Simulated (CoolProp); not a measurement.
200 sccm (0 °C, 1 atm) of nitrogen bubbles through liquid acetone at 305.9 K and leaves saturated at a total pressure of 0.15 MPa (ideal gas phase). Each further row changes one setting.

Values from CoolProp's reference Helmholtz-energy equation of state, Lemmon 2006. It is a short technical equation, of lower accuracy than the large ones.

```tsv
case	vapour pressure (kPa)	mole fraction of vapour	delivery (mg/min)	delivery (sccm)	change of delivery for a bath 1 K warmer (%)
as stated	42.5	0.283	205	79.1	(withheld)
bath temperature 310.9 K	(withheld)	0.346	274	106	(withheld)
total pressure 0.3 MPa	42.5	(withheld)	(withheld)	33.0	4.8
```

**Question.** What belongs in the gaps?

**Answer.** 
- as stated, change of delivery for a bath 1 K warmer (%): 5.9
- bath temperature 310.9 K, vapour pressure (kPa): 51.9
- bath temperature 310.9 K, change of delivery for a bath 1 K warmer (%): 6.2
- total pressure 0.3 MPa, mole fraction of vapour: 0.142
- total pressure 0.3 MPa, delivery (mg/min): 85.5
